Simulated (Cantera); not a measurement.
**Reactions in the system H-N-O-V**

Standard-state values (1 bar) from the NASA 1993 polynomials, evaluated with Cantera. Values are per mole of reaction as written; species without (g) are pure solids or liquids, kept so even where they would boil at 1 bar. VN, VO: taken at fixed stoichiometry.

6 VO + 2 N(g) + 3 H2O(g) = 3 V2O3 + 2 NH3(g)

```
T (K)  ΔH° (kJ)  ΔS° (J/K)  ΔG° (kJ)  log10 K
-----  --------  ---------  --------  -------
875     -1380.0     -434.8    -999.6    59.67
975     -1380.2     -435.0    -956.1    51.22
1075    -1380.4     -435.2    -912.6    44.34
1175    -1380.7     -435.5    -869.1    38.63
1275    -1381.0     -435.7    -825.5    33.82
1375    -1381.4     -436.0    -781.9    29.70
1475    -1381.7     -436.2    -738.3    26.15
1575    -1382.0     -436.4    -694.7    23.04
```

2 VN + 5 N2O(g) = V2O5 + 12 N(g)

```json
[
 {"T (K)": "875", "ΔH° (kJ)": "4194.9", "ΔS° (J/K)": "888.8", "ΔG° (kJ)": "3417.2", "log10 K": "-203.99", "condensed phases": "VN(s), V2O5(s)"},
 {"T (K)": "975", "ΔH° (kJ)": "4265.1", "ΔS° (J/K)": "963.4", "ΔG° (kJ)": "3325.8", "log10 K": "-178.17", "condensed phases": "VN(s), V2O5(l)"},
 {"T (K)": "1075", "ΔH° (kJ)": "4270.6", "ΔS° (J/K)": "968.8", "ΔG° (kJ)": "3229.2", "log10 K": "-156.91", "condensed phases": "VN(s), V2O5(l)"},
 {"T (K)": "1175", "ΔH° (kJ)": "4275.5", "ΔS° (J/K)": "973.1", "ΔG° (kJ)": "3132.1", "log10 K": "-139.24", "condensed phases": "VN(s), V2O5(l)"},
 {"T (K)": "1275", "ΔH° (kJ)": "4279.7", "ΔS° (J/K)": "976.5", "ΔG° (kJ)": "3034.6", "log10 K": "-124.32", "condensed phases": "VN(s), V2O5(l)"},
 {"T (K)": "1375", "ΔH° (kJ)": "4283.3", "ΔS° (J/K)": "979.3", "ΔG° (kJ)": "2936.8", "log10 K": "-111.56", "condensed phases": "VN(s), V2O5(l)"},
 {"T (K)": "1475", "ΔH° (kJ)": "4286.4", "ΔS° (J/K)": "981.5", "ΔG° (kJ)": "2838.8", "log10 K": "-100.53", "condensed phases": "VN(s), V2O5(l)"},
 {"T (K)": "1575", "ΔH° (kJ)": "4289.0", "ΔS° (J/K)": "983.2", "ΔG° (kJ)": "2740.5", "log10 K": "-90.89", "condensed phases": "VN(s), V2O5(l)"}
]
```
